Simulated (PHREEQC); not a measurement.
Model water analysis in mg/kgw, 25 °C, pH 6.56, pe 12.7:

```
constituent         mg/kgw
------------------  ------
Na                    1.03
K                     20.4
Ca                    5.89
Mg                    0.95
Cl                   0.983
S(6) as SO4             13
Alkalinity as HCO3     115
Ba                    2.75
```

Valence states are taken as typed.

Computed with PHREEQC (ion-association model, phreeqc.dat).

Precipitation was switched off in this run.

Predict the specific conductance, charge-balance error.

specific conductance 163 µS/cm; charge-balance error -38.4 %.

In which forms is Ca present?

Ca+2 97 %, CaHCO3+ 1.9 %, CaSO4 1.5 % of the Ca.

Saturation is exceeded, for instance for Barite; the values hold only as long as no solid forms.
